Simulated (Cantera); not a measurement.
A Cantera script and what it prints.

```python
import numpy as np
import cantera as ct

gas_names = """
    NO2 N2 NO N
""".split()
cond_names = """
    Ca(a) Ca(b) Ca(L) CaO(s) CaO(L)
""".split()


# ... load() reads the species with a 1 bar reference pressure and builds the phases ...
species = {s.name: s for s in load("nasa_gas.yaml", gas_names) + load("nasa_condensed.yaml", cond_names)}
# Each term lists the table entries of one substance; the one whose range holds T is used.
reactions = {
    '2 NO2(g) + 4 Ca = N2(g) + 4 CaO':
        [(-2, ['NO2']), (-4, ['Ca(a)', 'Ca(b)', 'Ca(L)']), (1, ['N2']), (4, ['CaO(s)', 'CaO(L)'])],
    'Ca + NO(g) = N(g) + CaO':
        [(-1, ['Ca(a)', 'Ca(b)', 'Ca(L)']), (-1, ['NO']), (1, ['N']), (1, ['CaO(s)', 'CaO(L)'])],
}


def pick(names, T):
    return next(species[n] for n in names if species[n].thermo.min_temp <= T <= species[n].thermo.max_temp)


results = []
for label, terms in reactions.items():
    print(label)
    print("     T/K   dH/kJ  dS/(J/K)   dG/kJ   log10 K")
    for T in [973, 1048, 1123, 1198, 1273, 1348]:
        used = [(nu, pick(names, T)) for nu, names in terms]
        dH = sum(nu * s.thermo.h(T) for nu, s in used) / 1e6
        dS = sum(nu * s.thermo.s(T) for nu, s in used) / 1e3
        dG = dH - T * dS / 1e3
        logK = -dG * 1e6 / (ct.gas_constant * T * np.log(10))
        results.append((label, T, dH, dS, dG, logK, [s.name for _, s in used]))
        print(f"{T:8g} {dH:8.1f} {dS:8.1f} {dG:8.1f} {logK:8.2f}")
```

Result:

```
2 NO2(g) + 4 Ca = N2(g) + 4 CaO
     T/K   dH/kJ  dS/(J/K)   dG/kJ   log10 K
     973  -2599.3   -286.7  -2320.3   124.56
    1048  -2598.5   -285.9  -2298.8   114.58
    1123  -2632.3   -316.3  -2277.1   105.92
    1198  -2633.0   -316.8  -2253.4    98.25
    1273  -2633.5   -317.3  -2229.6    91.49
    1348  -2634.0   -317.7  -2205.8    85.47
Ca + NO(g) = N(g) + CaO
     T/K   dH/kJ  dS/(J/K)   dG/kJ   log10 K
     973   -248.1    -51.6   -197.9    10.62
    1048   -247.5    -51.1   -194.0     9.67
    1123   -255.6    -58.3   -190.1     8.84
    1198   -255.4    -58.1   -185.8     8.10
    1273   -255.2    -58.0   -181.4     7.44
    1348   -255.0    -57.8   -177.1     6.86
```

Cantera with NASA thermochemical tables; ideal gases at 1 bar, condensed phases pure. Condensed species are held in their standard states even where they would react or evaporate.
